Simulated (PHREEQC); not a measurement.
Part of a PHREEQC output (ion-association model, phreeqc.dat) (species under 1e-09 mol/kgw left out):

```
Initial solution 1.

-----------------------------Solution composition------------------------------

	Elements           Molality       Moles

	Cl                5.900e-02   5.900e-02
	Li                6.200e-05   6.200e-05
	Na                4.400e-02   4.400e-02
	S(6)              2.203e-02   2.203e-02

----------------------------Description of solution----------------------------

                                       pH  =   1.424      Charge balance
                                       pe  =   4.000
    Specific Conductance (µS/cm,  25°C)  = 20377
                        Density (g/cm³)  =   1.00280
                               Volume (L)  =   1.00247
                        Activity of water  =   0.997
                 Ionic strength (mol/kgw)  =   9.699e-02
                       Mass of water (kg)  =   1.000e+00
                 Total alkalinity (eq/kg)  =  -5.900e-02
                       Temperature (°C)  =  25.00
                           Pressure (atm)  = 50.00
                  Electrical balance (eq)  =   3.740e-15
 Percent error, 100*(Cat-|An|)/(Cat+|An|)  =   0.00
                               Iterations  =   9
                                  Total H  = 1.110714e+02
                                  Total O  = 5.559434e+01

----------------------------Distribution of species----------------------------

                                               Log       Log       Log    mole V
   Species          Molality    Activity  Molality  Activity     Gamma  cm³/mol

   H+              4.560e-02   3.771e-02    -1.341    -1.424    -0.083      0.00
   H2O             5.551e+01   9.971e-01     1.744    -0.001     0.000     18.03
Cl            5.900e-02
   Cl-             5.900e-02   4.539e-02    -1.229    -1.343    -0.114     18.36
Li            6.200e-05
   Li+             6.116e-05   4.878e-05    -4.214    -4.312    -0.098     -1.02
   LiSO4-          8.400e-07   6.599e-07    -6.076    -6.181    -0.105     (0)
Na            4.400e-02
   Na+             4.335e-02   3.413e-02    -1.363    -1.467    -0.104     -0.94
   NaSO4-          6.495e-04   5.135e-04    -3.187    -3.289    -0.102     15.94
S(6)          2.203e-02
   HSO4-           1.340e-02   1.050e-02    -1.873    -1.979    -0.106     40.42
   SO4-2           7.979e-03   3.011e-03    -2.098    -2.521    -0.423     15.33
   NaSO4-          6.495e-04   5.135e-04    -3.187    -3.289    -0.102     15.94
   LiSO4-          8.400e-07   6.599e-07    -6.076    -6.181    -0.105     (0)

------------------------------Saturation indices-------------------------------

  Phase               SI** log IAP   log K(298 K,  50 atm)

  H2(g)           -10.90    -14.02   -3.13  H2
  H2O(g)           -1.49     -0.00    1.49  H2O
  Halite           -4.39     -2.81    1.58  NaCl
  O2(g)           -61.46    -64.38   -2.92  O2

**For a gas, SI = log10(fugacity). Fugacity = pressure * phi / 1 atm.
  For ideal gases, phi = 1.
```

Task: What share of the Na does its main species hold, and what mean charge does dissolved Na carry?

Result: Na+ holds 99 % of the Na; over all its species the charge per Na is 0.97.

No solid was allowed to form. Under pressure, the constants of complexes without a molar volume in the database are unreliable. Rows of some solids may be left out of the saturation table. The pe isn't typed and stays at its default of 4, so the indices of metals, sulfur and redox gases mean little. Solids without a molar volume get a wrong pressure term in the table.
